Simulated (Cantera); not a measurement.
**Dilute partial oxidation**

An isothermal, constant-pressure homogeneous reactor starts with CH2O : O2 : N2 = 0.012 : 0.0087 : 1 (molar parts), equivalence ratio 1.4, at 1400 K and 68000 Pa.

Detailed kinetics in Cantera: GRI-Mech 3.0 (53 species, 325 reactions).

```json
[
 {"t (s)": "0.000300", "x CH2O": "0.00997", "x O2": "0.00813", "x H2O2": "4.14e-5", "x NO": "<1e-12", "x N2O": "1.63e-9"},
 {"t (s)": "0.000754", "x CH2O": "0.000229", "x O2": "0.00638", "x H2O2": "5.96e-7", "x NO": "1.84e-10", "x N2O": "9.06e-9"},
 {"t (s)": "0.00189", "x CH2O": "7.43e-11", "x O2": "0.00142", "x H2O2": "5.58e-8", "x NO": "2.45e-6", "x N2O": "3.24e-8"},
 {"t (s)": "0.00475", "x CH2O": "4.10e-11", "x O2": "0.000374", "x H2O2": "2.88e-8", "x NO": "4.87e-6", "x N2O": "1.55e-8"},
 {"t (s)": "0.0119", "x CH2O": "2.22e-11", "x O2": "6.11e-5", "x H2O2": "9.10e-9", "x NO": "5.50e-6", "x N2O": "6.07e-9"},
 {"t (s)": "0.0300", "x CH2O": "1.12e-11", "x O2": "7.54e-6", "x H2O2": "1.84e-9", "x NO": "5.58e-6", "x N2O": "2.11e-9"},
 {"t (s)": "0.0754", "x CH2O": "6.15e-12", "x O2": "9.64e-7", "x H2O2": "3.00e-10", "x NO": "5.53e-6", "x N2O": "9.38e-10"},
 {"t (s)": "0.189", "x CH2O": "4.15e-12", "x O2": "1.28e-7", "x H2O2": "4.37e-11", "x NO": "5.40e-6", "x N2O": "1.08e-9"},
 {"t (s)": "0.475", "x CH2O": "3.38e-12", "x O2": "1.62e-8", "x H2O2": "5.67e-12", "x NO": "5.17e-6", "x N2O": "2.30e-9"},
 {"t (s)": "1.19", "x CH2O": "3.10e-12", "x O2": "1.90e-9", "x H2O2": "<1e-12", "x NO": "4.84e-6", "x N2O": "3.73e-9"},
 {"t (s)": "3.00", "x CH2O": "3.01e-12", "x O2": "2.37e-10", "x H2O2": "<1e-12", "x NO": "4.40e-6", "x N2O": "3.27e-9"}
]
```
x: mole fraction; the columns are a selection and need not sum to one.

Equilibrium at this temperature and pressure: CH2O 2.95e-12, O2 4.91e-12, H2O2 <1e-12, NO 3.92e-9, N2O <1e-12 (gas phase only).
